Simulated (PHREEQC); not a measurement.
Synthetic water in mg/kgw, 40 °C, pH 8.5, pe 10.4: Na 32.2; K 61.9; Ca 52.1; Mg 62.3; Cl 148; S(6) as SO4 211; Alkalinity as HCO3 114; Si as SiO2 11.1; F 0.0453.

Valence states are taken as typed.

The numbers come from PHREEQC with the ion-association model, phreeqc.dat.

Question: Give the saturation index SI = log(IAP/K) of Quartz (SiO2), Fluorite (CaF2), Gypsum (CaSO4:2H2O), before anything precipitates. Which could form?

Answer: Quartz +0.00; Fluorite -4.16; Gypsum -1.57. All of them are undersaturated. (pH 8.50.)

Constants without temperature data keep their 25 °C values here. SiF6-2 is the database's only silicon fluoride.
